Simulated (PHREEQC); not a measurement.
Synthetic water in mg/L, 25 °C, pH 2.53, pe 12.7:

```tsv
constituent	mg/L
Na	127
K	647
Ca	312
Mg	103
Cl	705
S(6) as SO4	1950
Mn(2)	2.33
```

Valence states are taken as typed.

Equilibrium calculation in PHREEQC: ion-association model, wateq4f.dat.

### Question
Give the saturation index SI = log(IAP/K) of Halite (NaCl), Gypsum (CaSO4:2H2O), Epsomite (MgSO4:7H2O), Mirabilite (Na2SO4:10H2O), before anything precipitates. Which could form?

### Answer
Halite -5.74; Gypsum -0.31; Epsomite -3.03; Mirabilite -5.86. All of them are undersaturated. (pH 2.53.)

A positive SI says that a solid can form, not how fast.
